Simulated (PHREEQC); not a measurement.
PHREEQC input (ion-association model, wateq4f.dat):

```
SOLUTION 1
  temp 25
  units mol/kgw
  pH 7 charge
  F 0.0227
  Si 0.0034
END
```

Output (species under 1e-08 mol/kgw left out):

```
Initial solution 1.

-----------------------------Solution composition------------------------------

	Elements           Molality       Moles

	F                 2.270e-02   2.270e-02
	Si                3.400e-03   3.400e-03

----------------------------Description of solution----------------------------

                                       pH  =   2.216      Charge balance
                                       pe  =   4.000
                        Activity of water  =   1.000
                 Ionic strength (mol/kgw)  =   9.764e-03
                       Mass of water (kg)  =   1.000e+00
                 Total alkalinity (eq/kg)  =  -2.270e-02
                       Temperature (°C)  =  25.00
                  Electrical balance (eq)  =  -1.181e-13
 Percent error, 100*(Cat-|An|)/(Cat+|An|)  =  -0.00
                               Iterations  =   8
                                  Total H  = 1.110239e+02
                                  Total O  = 5.550738e+01

----------------------------Distribution of species----------------------------

                                               Log       Log       Log    mole V
   Species          Molality    Activity  Molality  Activity     Gamma  cm³/mol

   H+              6.655e-03   6.083e-03    -2.177    -2.216    -0.039      0.00
   H2O             5.551e+01   9.998e-01     1.744    -0.000     0.000     18.07
F             2.270e-02
   HF              3.538e-03   3.546e-03    -2.451    -2.450     0.001     (0)
   SiF6-2          3.109e-03   2.085e-03    -2.507    -2.681    -0.173     (0)
   F-              4.313e-04   3.886e-04    -3.365    -3.410    -0.045     (0)
   H2F2            3.269e-05   3.276e-05    -4.486    -4.485     0.001     (0)
   HF2-            5.868e-06   5.287e-06    -5.232    -5.277    -0.045     (0)
Si            3.400e-03
   SiF6-2          3.109e-03   2.085e-03    -2.507    -2.681    -0.173     (0)
   H4SiO4          2.910e-04   2.917e-04    -3.536    -3.535     0.001     (0)

------------------------------Saturation indices-------------------------------

  Phase               SI** log IAP   log K(298 K,   1 atm)

  Chalcedony        0.02     -3.53   -3.55  SiO2
  Cristobalite      0.05     -3.53   -3.59  SiO2
  H2(g)           -12.43    -15.58   -3.15  H2
  H2O(g)           -1.51     -0.00    1.51  H2O
  O2(g)           -58.32    -61.22   -2.89  O2
  Quartz            0.45     -3.53   -3.98  SiO2
  Silicagel        -0.52     -3.53   -3.02  SiO2
  SiO2(a)          -0.82     -3.53   -2.71  SiO2

**For a gas, SI = log10(fugacity). Fugacity = pressure * phi / 1 atm.
  For ideal gases, phi = 1.
```

This is a speciation only: nothing precipitates in the calculation. The solution is supersaturated, for example in Quartz (slow to form), so a real one may precipitate; this is no full list. Species that the database lacks are ignored. SiF6-2 is the database's only silicon fluoride. Rows of some solids may be left out of the saturation table. The pe isn't typed and stays at its default of 4, so the indices of metals, sulfur and redox gases mean little.
